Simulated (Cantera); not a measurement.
Feed: 1 mol CF4, 0.012 mol HCl, at 750 Torr.

Method: chemical equilibrium by Gibbs-energy minimisation in Cantera with the NASA 1993 tables (ideal gas, pure condensed phases). Candidate condensed phases: C, C6H6, C7H8, C8H18; 118 gas species. The tables' values for C2F4 are old estimates; treat these amounts as uncertain. Gases not in the tables: C2F6 and larger saturated fluorocarbons. Kinetics and transport are ignored. All values below are at 2775 °C.

Base state: F 0.619, CF2 0.283, CF4 0.0555, CF3 0.0208, CF 0.0122, HF 0.00446, Cl 0.00442, F2 5.32e-5 (mole fractions); condensed: gas only.

### Question
What changes in the equilibrium state with this change: CF4 replaced by CCl4?

### Answer
```tsv
species	before	after
Cl	0.00442	0.987
Cl2	1.81e-7	0.00904
HCl	3.16e-7	0.00294
F	0.619	0
CF2	0.283	0
CF4	0.0555	0
CF3	0.0208	0
CF	0.0122	0
HF	0.00446	0
C2Cl2	<1e-9	0.000453
CCl2	<1e-9	7.99e-5
C(graphite), mol	0	0.989
```
The tables' values for CCl are old estimates; treat these amounts as uncertain.
